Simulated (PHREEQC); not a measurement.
PHREEQC input (ion-association model, wateq4f.dat):

```
SOLUTION 1
  temp 35
  units mmol/kgw
  pH 3.31
  pe 10.7
  Na 3.27
  K 0.356
  Ca 15.5
  Mg 2.32
  Cl 5.44
  S(6) 18.1
  Zn 0.00928
  Ni 0.693
END
```

Output (species under 1e-08 mol/kgw left out):

```
Initial solution 1.

-----------------------------Solution composition------------------------------

	Elements           Molality       Moles

	Ca                1.550e-02   1.550e-02
	Cl                5.440e-03   5.440e-03
	K                 3.560e-04   3.560e-04
	Mg                2.320e-03   2.320e-03
	Na                3.270e-03   3.270e-03
	Ni                6.930e-04   6.930e-04
	S(6)              1.810e-02   1.810e-02
	Zn                9.280e-06   9.280e-06

----------------------------Description of solution----------------------------

                                       pH  =   3.310
                                       pe  =  10.700
                        Activity of water  =   0.999
                 Ionic strength (mol/kgw)  =   5.167e-02
                       Mass of water (kg)  =   1.000e+00
                 Total alkalinity (eq/kg)  =  -9.679e-04
                       Temperature (°C)  =  35.00
                  Electrical balance (eq)  =  -1.524e-06
 Percent error, 100*(Cat-|An|)/(Cat+|An|)  =  -0.00
                               Iterations  =   5
                                  Total H  = 1.110134e+02
                                  Total O  = 5.557862e+01

----------------------------Distribution of species----------------------------

                                               Log       Log       Log    mole V
   Species          Molality    Activity  Molality  Activity     Gamma  cm³/mol

   H+              5.760e-04   4.898e-04    -3.240    -3.310    -0.070      0.00
   H2O             5.551e+01   9.993e-01     1.744    -0.000     0.000     18.12
Ca            1.550e-02
   Ca+2            1.028e-02   4.756e-03    -1.988    -2.323    -0.335     (0)
   CaSO4           5.199e-03   5.261e-03    -2.284    -2.279     0.005     (0)
   CaHSO4+         2.119e-05   1.730e-05    -4.674    -4.762    -0.088     (0)
Cl            5.440e-03
   Cl-             5.437e-03   4.392e-03    -2.265    -2.357    -0.093     (0)
   NiCl+           2.815e-06   2.298e-06    -5.550    -5.639    -0.088     (0)
   ZnCl+           5.897e-08   4.785e-08    -7.229    -7.320    -0.091     (0)
   NiCl2           3.622e-08   3.665e-08    -7.441    -7.436     0.005     (0)
K             3.560e-04
   K+              3.419e-04   2.762e-04    -3.466    -3.559    -0.093     (0)
   KSO4-           1.412e-05   1.164e-05    -4.850    -4.934    -0.084     (0)
Mg            2.320e-03
   Mg+2            1.353e-03   6.421e-04    -2.869    -3.192    -0.324     (0)
   MgSO4           9.666e-04   9.781e-04    -3.015    -3.010     0.005     (0)
Na            3.270e-03
   Na+             3.185e-03   2.607e-03    -2.497    -2.584    -0.087     (0)
   NaSO4-          8.538e-05   7.037e-05    -4.069    -4.153    -0.084     (0)
Ni            6.930e-04
   Ni+2            4.691e-04   2.083e-04    -3.329    -3.681    -0.352     (0)
   NiSO4           2.210e-04   2.236e-04    -3.656    -3.651     0.005     (0)
   NiCl+           2.815e-06   2.298e-06    -5.550    -5.639    -0.088     (0)
   Ni(SO4)2-2      1.260e-07   5.596e-08    -6.900    -7.252    -0.352     (0)
   NiCl2           3.622e-08   3.665e-08    -7.441    -7.436     0.005     (0)
S(6)          1.810e-02
   SO4-2           1.122e-02   5.065e-03    -1.950    -2.295    -0.345     (0)
   CaSO4           5.199e-03   5.261e-03    -2.284    -2.279     0.005     (0)
   MgSO4           9.666e-04   9.781e-04    -3.015    -3.010     0.005     (0)
   HSO4-           3.707e-04   3.025e-04    -3.431    -3.519    -0.088     (0)
   NiSO4           2.210e-04   2.236e-04    -3.656    -3.651     0.005     (0)
   NaSO4-          8.538e-05   7.037e-05    -4.069    -4.153    -0.084     (0)
   CaHSO4+         2.119e-05   1.730e-05    -4.674    -4.762    -0.088     (0)
   KSO4-           1.412e-05   1.164e-05    -4.850    -4.934    -0.084     (0)
   ZnSO4           3.340e-06   3.379e-06    -5.476    -5.471     0.005     (0)
   Zn(SO4)2-2      2.908e-07   1.291e-07    -6.536    -6.889    -0.352     (0)
   Ni(SO4)2-2      1.260e-07   5.596e-08    -6.900    -7.252    -0.352     (0)
Zn            9.280e-06
   Zn+2            5.591e-06   2.642e-06    -5.253    -5.578    -0.326     (0)
   ZnSO4           3.340e-06   3.379e-06    -5.476    -5.471     0.005     (0)
   Zn(SO4)2-2      2.908e-07   1.291e-07    -6.536    -6.889    -0.352     (0)
   ZnCl+           5.897e-08   4.785e-08    -7.229    -7.320    -0.091     (0)

------------------------------Saturation indices-------------------------------

  Phase               SI** log IAP   log K(308 K,   1 atm)

  Bianchite        -6.11     -7.88   -1.77  ZnSO4:6H2O
  Brucite         -12.77      3.43   16.20  Mg(OH)2
  Bunsenite        -8.94      2.94   11.88  NiO
  Epsomite         -3.42     -5.49   -2.07  MgSO4:7H2O
  Goslarite        -5.99     -7.88   -1.88  ZnSO4:7H2O
  Gypsum           -0.03     -4.62   -4.59  CaSO4:2H2O
  H2(g)           -28.02    -31.21   -3.19  H2
  H2O(g)           -1.26     -0.00    1.26  H2O
  Halite           -6.55     -4.94    1.60  NaCl
  Mirabilite       -6.80     -7.47   -0.66  Na2SO4:10H2O
  Morenosite       -3.69     -5.98   -2.29  NiSO4:7H2O
  Ni(OH)2          -8.59      2.94   11.52  Ni(OH)2
  Ni4(OH)6SO4     -29.16      2.84   32.00  Ni4(OH)6SO4
  O2(g)           -23.88    -26.83   -2.96  O2
  Portlandite     -17.77      4.30   22.06  Ca(OH)2
  Retgersite       -3.96     -5.98   -2.01  NiSO4:6H2O
  Thenardite       -7.27     -7.46   -0.19  Na2SO4
  Zincite(c)       -9.58      1.04   10.62  ZnO
  Zincosite       -10.43     -7.87    2.55  ZnSO4
  Zn(OH)2-a       -11.41      1.04   12.45  Zn(OH)2
  Zn(OH)2-b       -10.71      1.04   11.75  Zn(OH)2
  Zn(OH)2-c       -11.16      1.04   12.20  Zn(OH)2
  Zn(OH)2-e       -10.46      1.04   11.50  Zn(OH)2
  Zn(OH)2-g       -10.67      1.04   11.71  Zn(OH)2
  Zn2(OH)2SO4     -14.33     -6.83    7.50  Zn2(OH)2SO4
  Zn2(OH)3Cl      -18.78     -3.58   15.20  Zn2(OH)3Cl
  Zn3O(SO4)2      -32.25    -14.71   17.55  ZnO:2ZnSO4
  Zn4(OH)6SO4     -33.15     -4.75   28.40  Zn4(OH)6SO4
  Zn5(OH)8Cl2     -44.63     -6.13   38.50  Zn5(OH)8Cl2
  ZnCl2           -16.91    -10.29    6.61  ZnCl2
  ZnMetal         -51.86    -26.98   24.88  Zn
  ZnO(a)          -10.27      1.04   11.31  ZnO
  ZnSO4:H2O        -7.05     -7.87   -0.82  ZnSO4:H2O

**For a gas, SI = log10(fugacity). Fugacity = pressure * phi / 1 atm.
  For ideal gases, phi = 1.
```

No solid was allowed to form. Rows of some solids may be left out of the saturation table. Solids whose constants lack an enthalpy keep their 25 °C log K in the table.
